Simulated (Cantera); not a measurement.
Input (Python, Cantera) and output of one run.

```python
import numpy as np
import cantera as ct

gas_names = """
    C CN CO CO2 C2 CCN CNC C2N2 C2O C3 C3O2 C4 C4N2 C5 N NCO NO NO2 NO3 N2 N2O O O2 O3 Si SiC SiC2 SiN
    SiO SiO2 Si2 Si2C Si2N Si3
""".split()
cond_names = """
    C(gr) Si(cr) Si(L) SiC(b) SiO2(Lqz) SiO2(hqz) SiO2(L) Si2N2O(s) Si3N4(a)
""".split()


def load(file, names, dense=False):
    # The tables refer to 1 bar. Condensed volumes are neglected.
    table = {s.name: s for s in ct.Species.list_from_file(file)}
    out = []
    for n in names:
        d = dict(table[n].input_data)
        d["thermo"] = dict(d["thermo"], **{"reference-pressure": 1e5})
        if dense:
            d["equation-of-state"] = {"model": "constant-volume", "density": "1e6 g/cm^3"}
        out.append(ct.Species.from_dict(d))
    return out


gas = ct.Solution(thermo="ideal-gas", species=load("nasa_gas.yaml", gas_names))
cond = {s.name: ct.Solution(thermo="fixed-stoichiometry", species=[s], name=s.name)
        for s in load("nasa_condensed.yaml", cond_names, dense=True)}
atoms = {
    'SiC': {'Si': 1, 'C': 1},
    'CO2': {'C': 1, 'O': 2},
    'N2': {'N': 2},
}
top_T = {'C(gr)': 4500, 'SiC(b)': 3050, 'Si2N2O(s)': 2100, 'Si3N4(a)': 2400}  # K; cautious upper limits of use, not melting points


def equilibrate(T, P, feed):
    n = {}
    for name, mol in feed.items():
        for a, k in atoms[name].items():
            n[a] = n.get(a, 0.0) + k * mol
    gas.TPX = T, P, n
    mass = sum(n.values()) * gas.mean_molecular_weight
    gas.equilibrate("TP")
    valid = [c for c in cond.values() if c.min_temp <= T <= top_T.get(c.name, c.max_temp)]
    mix = ct.Mixture([(gas, mass / gas.mean_molecular_weight)] + [(c, 0.0) for c in valid])
    mix.T, mix.P = T, P
    mix.equilibrate("TP", solver="vcs", rtol=1e-11, max_steps=5000)
    return mix


results = []
P = 133.322  # Pa
for T in [1423, 1448, 1473, 1498, 1523, 1548, 1573, 1598, 1623, 1648, 1673, 1698, 1723]:
    for m in [30, 40, 53, 71, 95, 130, 170, 230, 300, 400, 540, 720]:
        feed = {'SiC': 1, 'CO2': 0.046, 'N2': m}  # mol
        mix = equilibrate(T, P, feed)
        results.append((T, P, feed, dict(zip(mix.species_names, mix.species_moles))))

for T, P, feed, n in results:
    print(f"{T:7g} {feed['N2']:10.4g}  " + (" + ".join(c for c in cond_names if n.get(c, 0) > 1e-12) or "gas only"))
```

Output:

```
   1423         30  SiC(b) + Si2N2O(s)
   1423         40  SiC(b) + Si2N2O(s)
   1423         53  SiC(b) + Si2N2O(s)
   1423         71  SiC(b) + Si2N2O(s)
   1423         95  SiC(b) + Si2N2O(s)
   1423        130  SiC(b) + Si2N2O(s)
   1423        170  SiC(b) + Si2N2O(s)
   1423        230  SiC(b) + Si2N2O(s)
   1423        300  SiC(b) + Si2N2O(s) + Si3N4(a)
   1423        400  SiC(b) + Si3N4(a)
   1423        540  SiC(b) + Si3N4(a)
   1423        720  SiC(b) + Si3N4(a)
   1448         30  SiC(b) + Si2N2O(s)
   1448         40  SiC(b) + Si2N2O(s)
   1448         53  SiC(b) + Si2N2O(s)
   1448         71  SiC(b) + Si2N2O(s)
   1448         95  SiC(b) + Si2N2O(s)
   1448        130  SiC(b) + Si2N2O(s)
   1448        170  SiC(b) + Si2N2O(s)
   1448        230  SiC(b) + Si2N2O(s)
   1448        300  SiC(b) + Si3N4(a)
   1448        400  SiC(b) + Si3N4(a)
   1448        540  SiC(b) + Si3N4(a)
   1448        720  SiC(b) + Si3N4(a)
   1473         30  SiC(b) + Si2N2O(s)
   1473         40  SiC(b) + Si2N2O(s)
   1473         53  SiC(b) + Si2N2O(s)
   1473         71  SiC(b) + Si2N2O(s)
   1473         95  SiC(b) + Si2N2O(s)
   1473        130  SiC(b) + Si2N2O(s)
   1473        170  SiC(b) + Si2N2O(s)
   1473        230  SiC(b) + Si3N4(a)
   1473        300  SiC(b) + Si3N4(a)
   1473        400  SiC(b) + Si3N4(a)
   1473        540  SiC(b) + Si3N4(a)
   1473        720  SiC(b) + Si3N4(a)
   1498         30  SiC(b) + Si2N2O(s)
   1498         40  SiC(b) + Si2N2O(s)
   1498         53  SiC(b) + Si2N2O(s)
   1498         71  SiC(b) + Si2N2O(s)
   1498         95  SiC(b) + Si2N2O(s)
   1498        130  SiC(b)
   1498        170  SiC(b)
   1498        230  SiC(b)
   1498        300  SiC(b)
   1498        400  SiC(b)
   1498        540  SiC(b)
   1498        720  SiC(b)
   1523         30  SiC(b) + Si2N2O(s)
   1523         40  SiC(b)
   1523         53  SiC(b)
   1523         71  SiC(b)
   1523         95  SiC(b)
   1523        130  SiC(b)
   1523        170  SiC(b)
   1523        230  SiC(b)
   1523        300  SiC(b)
   1523        400  SiC(b)
   1523        540  SiC(b)
   1523        720  SiC(b)
   1548         30  SiC(b)
   1548         40  SiC(b)
   1548         53  SiC(b)
   1548         71  SiC(b)
   1548         95  SiC(b)
   1548        130  SiC(b)
   1548        170  SiC(b)
   1548        230  SiC(b)
   1548        300  SiC(b)
   1548        400  SiC(b)
   1548        540  SiC(b)
   1548        720  SiC(b)
   1573         30  SiC(b)
   1573         40  SiC(b)
   1573         53  SiC(b)
   1573         71  SiC(b)
   1573         95  SiC(b)
   1573        130  SiC(b)
   1573        170  SiC(b)
   1573        230  SiC(b)
   1573        300  SiC(b)
   1573        400  SiC(b)
   1573        540  SiC(b)
   1573        720  SiC(b)
   1598         30  SiC(b)
   1598         40  SiC(b)
   1598         53  SiC(b)
   1598         71  SiC(b)
   1598         95  SiC(b)
   1598        130  SiC(b)
   1598        170  SiC(b)
   1598        230  SiC(b)
   1598        300  SiC(b)
   1598        400  SiC(b)
   1598        540  SiC(b)
   1598        720  SiC(b)
   1623         30  SiC(b)
   1623         40  SiC(b)
   1623         53  SiC(b)
   1623         71  SiC(b)
   1623         95  SiC(b)
   1623        130  SiC(b)
   1623        170  SiC(b)
   1623        230  SiC(b)
   1623        300  SiC(b)
   1623        400  SiC(b)
   1623        540  SiC(b)
   1623        720  SiC(b)
   1648         30  SiC(b)
   1648         40  SiC(b)
   1648         53  SiC(b)
   1648         71  SiC(b)
   1648         95  SiC(b)
   1648        130  SiC(b)
   1648        170  SiC(b)
   1648        230  SiC(b)
   1648        300  SiC(b)
   1648        400  SiC(b)
   1648        540  SiC(b)
   1648        720  SiC(b)
   1673         30  SiC(b)
   1673         40  SiC(b)
   1673         53  SiC(b)
   1673         71  SiC(b)
   1673         95  SiC(b)
   1673        130  SiC(b)
   1673        170  SiC(b)
   1673        230  SiC(b)
   1673        300  SiC(b)
   1673        400  SiC(b)
   1673        540  SiC(b)
   1673        720  SiC(b)
   1698         30  SiC(b)
   1698         40  SiC(b)
   1698         53  SiC(b)
   1698         71  SiC(b)
   1698         95  SiC(b)
   1698        130  SiC(b)
   1698        170  SiC(b)
   1698        230  SiC(b)
   1698        300  SiC(b)
   1698        400  SiC(b)
   1698        540  SiC(b)
   1698        720  SiC(b)
   1723         30  SiC(b)
   1723         40  SiC(b)
   1723         53  SiC(b)
   1723         71  SiC(b)
   1723         95  SiC(b)
   1723        130  SiC(b)
   1723        170  SiC(b)
   1723        230  SiC(b)
   1723        300  SiC(b)
   1723        400  SiC(b)
   1723        540  SiC(b)
   1723        720  SiC(b)
```

Equilibrium computed with Cantera from the NASA thermochemical tables; the gas is ideal and each condensed phase is pure. N2 is the only nitrogen source here; it is nearly inert below about 1500 K, so the nitride shown seldom forms there in practice. Mutual solubility and eutectic melting of coexisting phases are not modelled.
